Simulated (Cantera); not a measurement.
# Ignition delay

Mixture: C₂H₄ : O₂ : N₂ = 1 : 5.66 : 21.3 (molar parts), equivalence ratio 0.53, at 0.987 atm, adiabatic and at constant volume. Ignition delay is the time to a rise of 400 K.

Computed with Cantera and GRI-Mech 3.0 (53 species, 325 reactions). GRI-Mech 3.0 was tuned for natural gas; its chemistry of ethylene as a main component is partial and can be far from experiment.

```json
[
 {"T0 (K)": "1173", "delay (ms)": "0.567"},
 {"T0 (K)": "1273", "delay (ms)": "0.143"},
 {"T0 (K)": "1373", "delay (ms)": "0.0708"},
 {"T0 (K)": "1473", "delay (ms)": "0.0431"},
 {"T0 (K)": "1573", "delay (ms)": "0.0291"},
 {"T0 (K)": "1673", "delay (ms)": "0.0208"},
 {"T0 (K)": "1773", "delay (ms)": "0.0155"}
]
```

```json
{
  "apparent activation energy between 1573 and 1773 K": "73 kJ/mol"
}
```
